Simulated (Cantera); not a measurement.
## Stirred combustor or abatement burner

A perfectly stirred reactor is fed with 2.52 % C2H6, 20.5 % O2, 77.0 % N2, at 12800 Torr; it is adiabatic with a 575 K inlet, and is followed from long to short residence time, starting on the burning branch (τ in s: 0.18, 0.086, 0.042, 0.021, 0.01, 0.005, 0.0025, 0.0012, 0.0006, 0.00029, 0.00014, 7.1e-05, 3.5e-05).

Computed with Cantera and GRI-Mech 3.0 (53 species, 325 reactions). The pressure lies above the range GRI-Mech 3.0 was tuned for (to about 10 atm).

```json
[
 {"τ (s)": "0.18", "T (K)": "1588", "x C2H6": "7.31e-7", "x O2": "0.115", "x C2H2": "1.03e-6", "x OH": "8.30e-5", "x H2O": "0.0745", "x CH2CO": "1.62e-6", "x CO": "6.59e-5"},
 {"τ (s)": "0.086", "T (K)": "1588", "x C2H6": "1.34e-6", "x O2": "0.115", "x C2H2": "1.68e-6", "x OH": "9.49e-5", "x H2O": "0.0745", "x CH2CO": "2.97e-6", "x CO": "0.000120"},
 {"τ (s)": "0.042", "T (K)": "1587", "x C2H6": "2.38e-6", "x O2": "0.115", "x C2H2": "2.60e-6", "x OH": "0.000109", "x H2O": "0.0744", "x CH2CO": "5.29e-6", "x CO": "0.000212"},
 {"τ (s)": "0.021", "T (K)": "1585", "x C2H6": "4.17e-6", "x O2": "0.116", "x C2H2": "3.83e-6", "x OH": "0.000124", "x H2O": "0.0744", "x CH2CO": "9.20e-6", "x CO": "0.000370"},
 {"τ (s)": "0.010", "T (K)": "1582", "x C2H6": "7.70e-6", "x O2": "0.116", "x C2H2": "5.63e-6", "x OH": "0.000139", "x H2O": "0.0743", "x CH2CO": "1.68e-5", "x CO": "0.000682"},
 {"τ (s)": "0.0050", "T (K)": "1576", "x C2H6": "1.42e-5", "x O2": "0.116", "x C2H2": "7.85e-6", "x OH": "0.000148", "x H2O": "0.0742", "x CH2CO": "3.03e-5", "x CO": "0.00125"},
 {"τ (s)": "0.0025", "T (K)": "1564", "x C2H6": "2.85e-5", "x O2": "0.117", "x C2H2": "1.07e-5", "x OH": "0.000143", "x H2O": "0.0740", "x CH2CO": "5.83e-5", "x CO": "0.00244"},
 {"τ (s)": "0.0012", "T (K)": "1525", "x C2H6": "8.07e-5", "x O2": "0.119", "x C2H2": "1.55e-5", "x OH": "0.000100", "x H2O": "0.0732", "x CH2CO": "0.000150", "x CO": "0.00609"},
 {"τ (s)": "0.00060", "T (K)": "575", "x C2H6": "0.0252", "x O2": "0.205", "x C2H2": "<1e-12", "x OH": "<1e-12", "x H2O": "<1e-12", "x CH2CO": "<1e-12", "x CO": "<1e-12"},
 {"τ (s)": "0.00029", "T (K)": "575", "x C2H6": "0.0252", "x O2": "0.205", "x C2H2": "<1e-12", "x OH": "<1e-12", "x H2O": "<1e-12", "x CH2CO": "<1e-12", "x CO": "<1e-12"},
 {"τ (s)": "0.00014", "T (K)": "575", "x C2H6": "0.0252", "x O2": "0.205", "x C2H2": "<1e-12", "x OH": "<1e-12", "x H2O": "<1e-12", "x CH2CO": "<1e-12", "x CO": "<1e-12"},
 {"τ (s)": "7.1e-5", "T (K)": "575", "x C2H6": "0.0252", "x O2": "0.205", "x C2H2": "<1e-12", "x OH": "<1e-12", "x H2O": "<1e-12", "x CH2CO": "<1e-12", "x CO": "<1e-12"},
 {"τ (s)": "3.5e-5", "T (K)": "575", "x C2H6": "0.0252", "x O2": "0.205", "x C2H2": "<1e-12", "x OH": "<1e-12", "x H2O": "<1e-12", "x CH2CO": "<1e-12", "x CO": "<1e-12"}
]
```
x: mole fraction; the columns are a selection and need not sum to one.
